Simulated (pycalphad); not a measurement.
Computed with pycalphad from the COST 507 light-alloy database (1999), at 1 atm. These are 1990s assessments: newer ones move some temperatures and phases.

Q: How does the equilibrium phase assembly of Al-7.16Si-1.82C (at.%) change on cooling from 1577 °C to 257 °C?

A: 
```
T (°C)                    phases above                   phases below
-------  -----------------------------  -----------------------------
1156.7                  AL4C3 + LIQUID       AL4C3 + AL8SIC7 + LIQUID
1141.7        AL4C3 + AL8SIC7 + LIQUID               AL8SIC7 + LIQUID
613.3                 AL8SIC7 + LIQUID      AL8SIC7 + FCC_A1 + LIQUID
604.5        AL8SIC7 + FCC_A1 + LIQUID      AL4SIC4 + FCC_A1 + LIQUID
577.0        AL4SIC4 + FCC_A1 + LIQUID  AL4SIC4 + DIAMOND_A4 + FCC_A1
425 ± 1  AL4SIC4 + DIAMOND_A4 + FCC_A1  AL8SIC7 + DIAMOND_A4 + FCC_A1
```
Changes were sought between steps of 40 K, so a narrower field can be missed. At the top of the range, 1577 °C, the alloy is not yet fully liquid: it holds LIQUID + AL4C3.

Database names, with the compositions (at.%) that they take in these runs: AL4C3: Al 57 C 43; AL8SIC7: Al 50 C 44 Si 6; AL4SIC4: Al 44 C 44 Si 11. FCC_A1 is fcc; DIAMOND_A4 is diamond (Si).
